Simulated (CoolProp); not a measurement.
Vapour-liquid equilibrium of R134a (1) + CF3OCH3 (HFE-143m) (2) at 1.32 MPa; x and y are mole fractions of (1).

Computed with CoolProp (multi-fluid Helmholtz-energy mixture model, Tillner-Roth 1994 and Akasaka 2012; pair parameters Bell 2016).

| x | bubble temperature (°C) | y at the bubble point | dew temperature at overall composition x (°C) | liquid density (mol/L) |
|---|---|---|---|---|
| 0.05 | 56.2 | [?] | 56.2 | 9.772 |
| 0.2 | 54.8 | 0.222 | 55.0 | 9.928 |
| 0.35 | 53.7 | [?] | 53.9 | 10.08 |
| 0.5 | [?] | 0.527 | 52.8 | 10.24 |
| 0.65 | 51.8 | [?] | 51.9 | 10.41 |
| 0.8 | 51.0 | 0.814 | 51.0 | 10.57 |
| 0.95 | 50.3 | 0.954 | 50.3 | 10.74 |

### Question
Complete the blanks.

### Answer

- 0.05, y at the bubble point: 0.057
- 0.35, y at the bubble point: 0.378
- 0.5, bubble temperature (°C): 52.6
- 0.65, y at the bubble point: 0.672

No azeotrope shows between x = 0.05 and 0.95.

Pair parameters are fitted to limited data, so mixtures are less certain than the pure fluids.
